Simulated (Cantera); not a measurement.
**Premixed flame**

A freely propagating, adiabatic, planar premixed flame of C2H4 : O2 : N2 = 1 : 3.19 : 12 (molar parts), equivalence ratio 0.94, unburnt at 375 K and 77000 Pa; mixture-averaged transport, grid criteria slope 0.08 and curve 0.16, no radiation.

Computed with Cantera and GRI-Mech 3.0 (53 species, 325 reactions). GRI-Mech 3.0 was tuned for natural gas; its chemistry of ethylene as a main component is partial and can be far from experiment. Burning velocities carry a grid error of a few per cent, more on coarse grids.

```
z (mm)   T (K)  u (m/s)   x C2H4    x O2       x H      x CO    x HCN    x C2H6
-------  -----  -------  -------  ------  --------  --------  -------  --------
-0.970     375     1.19   0.0618   0.197     <1e-8   1.55e-7    <1e-8     <1e-8
-0.647     375     1.19   0.0617   0.197     <1e-8   5.39e-6    <1e-8   1.19e-8
-0.485     376     1.19   0.0617   0.197     <1e-8   3.37e-5    <1e-8   1.04e-7
-0.323     389     1.24   0.0613   0.195     <1e-8  0.000489    <1e-8   2.84e-6
-0.162     660     2.13   0.0530   0.175   3.17e-5    0.0123  1.01e-7  0.000185
-0.0808   1119     3.68   0.0327   0.136  0.000874    0.0382  4.57e-7  0.000306
0         1548     5.17  0.00990  0.0919   0.00358    0.0672  1.30e-6   5.60e-5
0.0808    1769     5.95  0.00105  0.0627   0.00691    0.0772  1.93e-6   1.40e-6
0.162     1837     6.17  4.56e-5  0.0490   0.00941    0.0707  1.24e-6     <1e-8
0.323     1888     6.30  4.91e-8  0.0394    0.0116    0.0555  2.22e-7     <1e-8
0.647     1952     6.46    <1e-8  0.0340    0.0114    0.0431    <1e-8     <1e-8
1.29      2032     6.69    <1e-8  0.0310   0.00893    0.0376    <1e-8     <1e-8
2.59      2122     6.94    <1e-8  0.0282   0.00583    0.0335    <1e-8     <1e-8
```
x: mole fraction of selected species; z is measured from the peak of heat release.

- laminar burning velocity = 119 cm/s
- thermal thickness = 0.323 mm
- peak x(H) = 0.0118
- peak x(CO) = 0.0772
- peak x(HCN) = 1.93e-6
- peak x(C2H6) = 0.000337
